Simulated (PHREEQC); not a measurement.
PHREEQC input (ion-association model, phreeqc.dat):

```
SOLUTION 1
  temp 25
  units mmol/kgw
  pH 7 charge
  B 32
  P 0.78
  Na 1.56
  Cl 60
END
```

Output (species under 1e-10 mol/kgw left out):

```
Initial solution 1.

-----------------------------Solution composition------------------------------

	Elements           Molality       Moles

	B                 3.200e-02   3.200e-02
	Cl                6.000e-02   6.000e-02
	Na                1.560e-03   1.560e-03
	P                 7.800e-04   7.800e-04

----------------------------Description of solution----------------------------

                                       pH  =   1.305      Charge balance
                                       pe  =   4.000
    Specific Conductance (µS/cm,  25°C)  = 21644
                        Density (g/cm³)  =   0.99893
                               Volume (L)  =   1.00535
                        Activity of water  =   0.997
                 Ionic strength (mol/kgw)  =   6.011e-02
                       Mass of water (kg)  =   1.000e+00
                 Total alkalinity (eq/kg)  =  -5.922e-02
                       Temperature (°C)  =  25.00
                  Electrical balance (eq)  =  -5.385e-18
 Percent error, 100*(Cat-|An|)/(Cat+|An|)  =  -0.00
                               Iterations  =  11
                                  Total H  = 1.111692e+02
                                  Total O  = 5.560534e+01

----------------------------Distribution of species----------------------------

                                               Log       Log       Log    mole V
   Species          Molality    Activity  Molality  Activity     Gamma  cm³/mol

   H+              5.855e-02   4.955e-02    -1.232    -1.305    -0.072      0.00
   H2O             5.551e+01   9.974e-01     1.744    -0.001     0.000     18.07
B             3.200e-02
   H3BO3           3.200e-02   3.245e-02    -1.495    -1.489     0.006     39.23
   H2BO3-          4.649e-10   3.768e-10    -9.333    -9.424    -0.091     (0)
Cl            6.000e-02
   Cl-             6.000e-02   4.813e-02    -1.222    -1.318    -0.096     18.27
Na            1.560e-03
   Na+             1.560e-03   1.270e-03    -2.807    -2.896    -0.089     -1.18
P             7.800e-04
   H3PO4           6.667e-04   6.760e-04    -3.176    -3.170     0.006     47.41
   H2PO4-          1.133e-04   9.267e-05    -3.946    -4.033    -0.087     33.48
   HPO4-2          2.639e-10   1.161e-10    -9.579    -9.935    -0.357      7.52

------------------------------Saturation indices-------------------------------

  Phase               SI** log IAP   log K(298 K,   1 atm)

  H2(g)           -10.66    -13.76   -3.10  H2
  H2O(g)           -1.50     -0.00    1.50  H2O
  Halite           -5.78     -4.21    1.57  NaCl
  O2(g)           -61.97    -64.86   -2.89  O2

**For a gas, SI = log10(fugacity). Fugacity = pressure * phi / 1 atm.
  For ideal gases, phi = 1.
```

No solid was allowed to form. Species that the database lacks are ignored. Rows of some solids may be left out of the saturation table. The pe isn't typed and stays at its default of 4, so the indices of metals, sulfur and redox gases mean little.
